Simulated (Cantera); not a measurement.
Adiabatic ignition

An adiabatic, constant-pressure homogeneous reactor starts with C2H4 : O2 : N2 = 1 : 4.84 : 45.5 (molar parts), equivalence ratio 0.62, at 1750 K and 11300 Torr.

Detailed kinetics in Cantera: GRI-Mech 3.0 (53 species, 325 reactions). GRI-Mech 3.0 was tuned for natural gas; its chemistry of ethylene as a main component is partial and can be far from experiment. The pressure lies above the range GRI-Mech 3.0 was tuned for (to about 10 atm).

```
t (s)     T (K)  x C2H4    x O2    x NO2     x HCO       x H      x NO
--------  -----  ------  ------  -------  --------  --------  --------
6.00e-6    2225  <1e-12  0.0414  1.21e-7   7.42e-8   0.00194   3.48e-5
1.34e-5    2340  <1e-12  0.0376  2.57e-7   9.28e-9  0.000603   7.81e-5
2.98e-5    2393  <1e-12  0.0362  2.87e-7   1.01e-9  0.000159  0.000123
6.65e-5    2410  <1e-12  0.0357  2.89e-7  2.35e-10   7.09e-5  0.000175
0.000148   2412  <1e-12  0.0356  4.10e-7  1.79e-10   6.19e-5  0.000263
0.000330   2412  <1e-12  0.0355  7.05e-7  1.77e-10   6.17e-5  0.000454
0.000736   2411  <1e-12  0.0353  1.34e-6  1.76e-10   6.14e-5  0.000862
0.00164    2409  <1e-12  0.0349  2.62e-6  1.74e-10   6.07e-5   0.00169
0.00366    2406  <1e-12  0.0341  4.92e-6  1.71e-10   5.96e-5   0.00321
0.00815    2401  <1e-12  0.0331  8.14e-6  1.66e-10   5.81e-5   0.00536
0.0182     2397  <1e-12  0.0321  1.08e-5  1.62e-10   5.68e-5   0.00721
0.0405     2396  <1e-12  0.0318  1.17e-5  1.60e-10   5.63e-5   0.00782
0.0903     2396  <1e-12  0.0318  1.18e-5  1.60e-10   5.63e-5   0.00785
0.201      2396  <1e-12  0.0318  1.18e-5  1.60e-10   5.63e-5   0.00785
0.449      2396  <1e-12  0.0318  1.18e-5  1.60e-10   5.63e-5   0.00785
1.00       2396  <1e-12  0.0318  1.18e-5  1.60e-10   5.63e-5   0.00785
```
x: mole fraction; the columns are a selection and need not sum to one.

The time of steepest temperature rise comes out as 2.46 µs and the temperature at 1.00 s is 2396 K. The equilibrium temperature comes out as 2396 K and the x(C2H4) at 1.00 s is <1e-12 (gas-phase equilibrium <1e-12). The x(O2) at 1.00 s is 0.0318 (gas-phase equilibrium 0.0318) and the x(NO2) at 1.00 s is 1.18e-5 (gas-phase equilibrium 1.18e-5).
